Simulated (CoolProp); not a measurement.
Values from CoolProp's reference Helmholtz-energy equation of state, Akasaka 2012.

Give the vapour pressure (MPa), vapour density (kg/m³), enthalpy of vaporisation (kJ/kg), liquid cp (kJ/(kg K)) of saturated CF3OCH3 (HFE-143m) at 38.35, 63.55, 69.85 °C.


```
T (°C)  p (MPa)  vapour density (kg/m³)  enthalpy of vaporisation (kJ/kg)  liquid cp (kJ/(kg K))
------  -------  ----------------------  --------------------------------  ---------------------
38.35     0.834                    40.2                               165                   1.53
63.55      1.55                    79.5                               137                   1.72
69.85      1.78                    94.2                               128                   1.81
```
